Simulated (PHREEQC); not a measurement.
PHREEQC input (ion-association model, phreeqc.dat):

```
SOLUTION 1
  temp 4
  units mol/kgw
  pH 7 charge
  Cl 0.21
  Li 0.21
  Br 0.8295
  N(-3) 0.82
END
```

Output (species under 1e-08 mol/kgw left out):

```
Initial solution 1.

-----------------------------Solution composition------------------------------

	Elements           Molality       Moles

	Br                8.295e-01   8.295e-01
	Cl                2.100e-01   2.100e-01
	Li                2.100e-01   2.100e-01
	N(-3)             8.200e-01   8.200e-01

----------------------------Description of solution----------------------------

                                       pH  =   2.149      Charge balance
                                       pe  =   4.000
    Specific Conductance (µS/cm,   4°C)  = 54471
                        Density (g/cm³)  =   1.05021
                               Volume (L)  =   1.03787
                        Activity of water  =   0.965
                 Ionic strength (mol/kgw)  =   1.040e+00
                       Mass of water (kg)  =   1.000e+00
                 Total alkalinity (eq/kg)  =  -9.500e-03
                       Temperature (°C)  =   4.00
                  Electrical balance (eq)  =   3.538e-09
 Percent error, 100*(Cat-|An|)/(Cat+|An|)  =   0.00
                               Iterations  =   9
                                  Total H  = 1.143019e+02
                                  Total O  = 5.550622e+01

----------------------------Distribution of species----------------------------

                                               Log       Log       Log    mole V
   Species          Molality    Activity  Molality  Activity     Gamma  cm³/mol

   H+              9.500e-03   7.103e-03    -2.022    -2.149    -0.126      0.00
   H2O             5.551e+01   9.647e-01     1.744    -0.016     0.000     18.02
Br            8.295e-01
   Br-             8.295e-01   4.640e-01    -0.081    -0.333    -0.252     23.68
Cl            2.100e-01
   Cl-             2.100e-01   1.293e-01    -0.678    -0.888    -0.211     17.72
Li            2.100e-01
   Li+             2.100e-01   1.425e-01    -0.678    -0.846    -0.168      0.00
N(-3)         8.200e-01
   NH4+            8.200e-01   4.352e-01    -0.086    -0.361    -0.275     17.66

------------------------------Saturation indices-------------------------------

  Phase               SI** log IAP   log K(277 K,   1 atm)

  H2(g)           -12.32    -15.35   -3.03  H2
  H2O(g)           -2.10     -0.02    2.09  H2O
  NH3(g)          -10.43     -8.15    2.27  NH3
  O2(g)           -66.30    -69.00   -2.70  O2

**For a gas, SI = log10(fugacity). Fugacity = pressure * phi / 1 atm.
  For ideal gases, phi = 1.
```

Precipitation was switched off in this run. The ionic strength is past about 0.7 mol/kgw, beyond the range of this activity model, so the values are rough. At this temperature some constants are extrapolated from 25 °C, and those without enthalpy data are left unchanged. Rows of some solids may be left out of the saturation table. The pe isn't typed and stays at its default of 4, so the indices of metals, sulfur and redox gases mean little. Solids whose constants lack an enthalpy keep their 25 °C log K in the table.
